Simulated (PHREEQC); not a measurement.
Dissolve 0.21 mol MgCl2, 0.0002 mol Na2SO4 and 0.022 mol MgSO4 per kg of water at 25 °C. Closed to the air; pH follows from the charge balance.

All values are PHREEQC results (Pitzer model, pitzer.dat), not measurements.

Give the saturation index SI = log(IAP/K) of Kieserite (MgSO4:H2O), Brucite (Mg(OH)2), before anything precipitates. Which could form?

Kieserite -3.76; Brucite -5.28. All of them are undersaturated.

A positive SI says that a solid can form, not how fast.
